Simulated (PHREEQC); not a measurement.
0.023 g of hydrous ferric oxide (600 m²/g; 0.2 weak and 0.005 strong sites per Fe, Dzombak-Morel constants, diffuse double layer) in 1 kg of water with 0.3 mol/kgw of an inert sodium salt and 0.0013 mmol/kgw NaF and 0.0075 mmol/kgw PbCl2, at 25 °C; the pH is set by adding NaOH or the inert anion's acid. Oxygen alone is held at its pressure in air (log pO2 = -0.68). CO2 from the air is kept out. Precipitation was switched off in this run.

The numbers come from PHREEQC with the ion-association model, wateq4f.dat.

```
pH    F sorbed (%)  Pb sorbed (%)  surface charge σ (C/m²)  surface potential ψ (mV)
----  ------------  -------------  -----------------------  ------------------------
3              5.6            0.1                    0.367                       125
3.38           7.4            0.5                    0.364                       125
3.75           8.5            2.2                    0.357                       124
4.12           8.6            7.4                    0.343                       122
4.5            8.1           13.7                    0.319                       118
4.88           6.9           16.9                    0.283                       112
5.25           5.4           19.5                    0.242                       105
5.62           4.0           27.3                    0.200                        95
6.38           1.8           75.6                    0.128                        74
6.75           1.1           91.7                    0.100                        63
7.12           0.7           97.6                    0.074                        51
7.5            0.4           99.3                    0.050                        37
7.88           0.2           99.8                    0.028                        22
8.25           0.1           99.9                    0.008                         7
8.62           0.1          100.0                   -0.011                        -9
9              0.0          100.0                   -0.032                       -25
```

Complexes and solids missing from the database can't appear. The oxide is taken as insoluble; below pH 4 it would dissolve.
